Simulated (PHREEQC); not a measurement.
Make-up at 63 °C: 0.012 mol/kgw Ag2SO4 and 0.00018 mol/kgw NaCl. Closed to the air; pH follows from the charge balance.

Computed with PHREEQC (ion-association model, wateq4f.dat).

Question: Give the saturation index SI = log(IAP/K) of Ag2O (Ag2O), Cerargyrite (AgCl), before anything precipitates. Which could form?

Answer: Ag2O -1.98; Cerargyrite +1.64. Supersaturated: Cerargyrite. (pH 6.62.)

Away from 25 °C the constants follow the database's enthalpies or fits; those with neither stay at their 25 °C values.
